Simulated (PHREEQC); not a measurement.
Acid mine or pickling water: speciation

Model water analysis in mg/L, 30 °C, pH 3.04, pe 11.4:

```json
[
 {"constituent": "Na", "mg/L": "306"},
 {"constituent": "K", "mg/L": "3.68"},
 {"constituent": "Ca", "mg/L": "222"},
 {"constituent": "Mg", "mg/L": "20.4"},
 {"constituent": "Cl", "mg/L": "357"},
 {"constituent": "S(6) as SO4", "mg/L": "881"},
 {"constituent": "Cd", "mg/L": "3.67"},
 {"constituent": "O(0) (dissolved oxygen)", "mg/L": "1.12"},
 {"constituent": "Mn(2)", "mg/L": "0.436"},
 {"constituent": "Pb", "mg/L": "116"},
 {"constituent": "Ba", "mg/L": "1.38"},
 {"constituent": "Al", "mg/L": "0.277"}
]
```

Valence states are taken as typed.

All values are PHREEQC results (ion-association model, phreeqc.dat), not measurements.

Precipitation was switched off in this run.

Question: Predict the ionic strength, specific conductance.

Answer: ionic strength 0.0360 mol/kgw; specific conductance 3260 µS/cm.

Question: In which forms is Cd present?

Answer: Cd+2 50 %, CdSO4 24 %, CdCl+ 24 %, Cd(SO4)2-2 1.8 %, CdCl2 0.7 % of the Cd.

Saturation is exceeded, for instance for Barite, Anglesite; the values hold only as long as no solid forms.
